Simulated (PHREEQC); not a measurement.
Consider water at 25 °C and 50 atm with 25 mmol/kgw SrCl2, 8.5 mmol/kgw Na2SO4 and 0.0012 mmol/kgw H4SiO4. Closed to the air; pH follows from the charge balance.

Equilibrium calculation in PHREEQC: ion-association model, phreeqc.dat.

Problem. Give the saturation index SI = log(IAP/K) of Celestite (SrSO4), Halite (NaCl), Chalcedony (SiO2), Quartz (SiO2), before anything precipitates. Which could form?

Solution. Celestite +1.87; Halite -4.86; Chalcedony -2.37; Quartz -1.94. Supersaturated: Celestite. (pH 7.00.)

Under pressure, the constants of complexes without a molar volume in the database are unreliable.
